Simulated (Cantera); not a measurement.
Cantera run:

```python
import numpy as np
import cantera as ct

gas_names = [...]  # 136 gases of nasa_gas.yaml made of C, H, N, O
cond_names = """
    C(gr) C6H6(L) C7H8(L) C8H18(L),n-octa H2O(s) H2O(L)
""".split()


# ... load() reads the species with a 1 bar reference pressure and builds the phases ...
atoms = {
    'C2H4': {'C': 2, 'H': 4},
    'O2': {'O': 2},
    'N2': {'N': 2},
}
top_T = {'C(gr)': 4500}  # K; cautious upper limits of use, not melting points


# ... equilibrate(T, P, feed) seeds the gas with the atoms and calls Mixture.equilibrate('TP', solver="vcs", rtol=1e-11, max_steps=5000) ...
results = []
T = 600  # K
P = 1000  # Pa
for m in [6, 7.1, 8.5, 10, 12, 15, 17, 21, 25, 29, 35]:
    feed = {'C2H4': 1, 'O2': 0.49, 'N2': m}  # mol
    mix = equilibrate(T, P, feed)
    results.append((T, P, feed, dict(zip(mix.species_names, mix.species_moles))))
    x = sorted(zip(gas.X, gas.species_names), reverse=True)
    print(f"T = {T:g} K  P = {P:g} Pa  n(N2) = {m:g} mol  gas = {mix.phase_moles(0):.4g} mol")
    print("   x: " + "  ".join(f"{s} {v:.3e}" for v, s in x if v > 0.001))
    print("   condensed (mol): " + ("  ".join(f"{mix.phase(i).name} {mix.phase_moles(i):.4g}"
          for i in range(1, mix.n_phases) if mix.phase_moles(i) > 1e-12) or "none"))
```

Result:

```
T = 600 K  P = 1000 Pa  n(N2) = 6 mol  gas = 8.081 mol
   x: N2 7.425e-01  H2 1.441e-01  H2O 6.414e-02  CO2 2.747e-02  CH4 1.960e-02  CO 2.183e-03
   condensed (mol): C(gr) 1.602
T = 600 K  P = 1000 Pa  n(N2) = 7.1 mol  gas = 9.199 mol
   x: N2 7.718e-01  H2 1.303e-01  H2O 5.502e-02  CO2 2.472e-02  CH4 1.602e-02  CO 2.071e-03
   condensed (mol): C(gr) 1.606
T = 600 K  P = 1000 Pa  n(N2) = 8.5 mol  gas = 10.62 mol
   x: N2 8.005e-01  H2 1.164e-01  H2O 4.635e-02  CO2 2.199e-02  CH4 1.278e-02  CO 1.954e-03
   condensed (mol): C(gr) 1.61
T = 600 K  P = 1000 Pa  n(N2) = 10 mol  gas = 12.14 mol
   x: N2 8.240e-01  H2 1.047e-01  H2O 3.946e-02  CO2 1.972e-02  CH4 1.033e-02  CO 1.850e-03
   condensed (mol): C(gr) 1.613
T = 600 K  P = 1000 Pa  n(N2) = 12 mol  gas = 14.16 mol
   x: N2 8.477e-01  H2 9.242e-02  H2O 3.272e-02  CO2 1.738e-02  CH4 8.059e-03  CO 1.737e-03
   condensed (mol): C(gr) 1.615
T = 600 K  P = 1000 Pa  n(N2) = 15 mol  gas = 17.18 mol
   x: N2 8.730e-01  H2 7.887e-02  H2O 2.579e-02  CO2 1.482e-02  CH4 5.868e-03  CO 1.604e-03
   condensed (mol): C(gr) 1.617
T = 600 K  P = 1000 Pa  n(N2) = 17 mol  gas = 19.2 mol
   x: N2 8.856e-01  H2 7.195e-02  H2O 2.247e-02  CO2 1.353e-02  CH4 4.883e-03  CO 1.532e-03
   condensed (mol): C(gr) 1.617
T = 600 K  P = 1000 Pa  n(N2) = 21 mol  gas = 23.22 mol
   x: N2 9.045e-01  H2 6.133e-02  H2O 1.770e-02  CO2 1.155e-02  CH4 3.549e-03  CO 1.416e-03
   condensed (mol): C(gr) 1.617
T = 600 K  P = 1000 Pa  n(N2) = 25 mol  gas = 27.24 mol
   x: N2 9.179e-01  H2 5.356e-02  H2O 1.445e-02  CO2 1.010e-02  CH4 2.706e-03  CO 1.324e-03
   condensed (mol): C(gr) 1.615
T = 600 K  P = 1000 Pa  n(N2) = 29 mol  gas = 31.25 mol
   x: N2 9.279e-01  H2 4.759e-02  H2O 1.212e-02  CO2 8.994e-03  CH4 2.137e-03  CO 1.249e-03
   condensed (mol): C(gr) 1.613
T = 600 K  P = 1000 Pa  n(N2) = 35 mol  gas = 37.27 mol
   x: N2 9.390e-01  H2 4.085e-02  H2O 9.651e-03  CO2 7.741e-03  CH4 1.574e-03  CO 1.159e-03
   condensed (mol): C(gr) 1.61
```

Cantera equilibrium calculation (NASA polynomials, part measured and part estimated; ideal gas, pure solids and liquids).
